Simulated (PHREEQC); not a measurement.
A solution holds 190 mmol/kgw SrCl2, 0.069 mmol/kgw Mg(NO3)2 and 8.6 mmol/kgw MgSO4, at 20 °C. Closed to the air; pH follows from the charge balance.

Equilibrium calculation in PHREEQC: ion-association model, phreeqc.dat.

Each row changes one thing in this solution. No solid was allowed to form.

```
case                                                  pH  ionic strength (mol/kgw)  Mg+2 (mol/kgw)  SO4-2 (mol/kgw)  MgSO4 (mol/kgw)  HSO4- (mol/kgw)
--------------------------------------------------  ----  ------------------------  --------------  ---------------  ---------------  ---------------
as made                                             6.90                     0.584         0.00838          0.00337         0.000290          9.80e-9
SrCl2 from 0.19 to 0.038 mol/kgw                    6.94                     0.132         0.00779          0.00435         0.000884          1.96e-8
Mg(NO3)2 left out                                   6.90                     0.584         0.00831          0.00337         0.000287          9.79e-9
0.0055 mol/kgw HNO3 added                           2.40                     0.589         0.00839          0.00326         0.000280         0.000296
temperature from 20 to 45 °C                        6.52                     0.582         0.00825          0.00301         0.000418          3.55e-8
Mg(NO3)2 replaced by Mn(NO3)2 at the same molality  6.90                     0.584         0.00831          0.00337         0.000287          9.85e-9
SrCl2 left out                                      6.97                    0.0247         0.00620          0.00613          0.00247          3.75e-8
Mg(NO3)2 from 6.9e-05 to 6.9e-06 mol/kgw            6.90                     0.584         0.00832          0.00337         0.000288          9.79e-9
SrCl2 from 0.19 to 0.171 mol/kgw                    6.90                     0.527         0.00836          0.00343         0.000313          1.03e-8
```

Species that the database lacks are ignored. Some of these states are supersaturated (in Celestite, for instance). Away from 25 °C the constants follow the database's enthalpies or fits; those with neither stay at their 25 °C values.
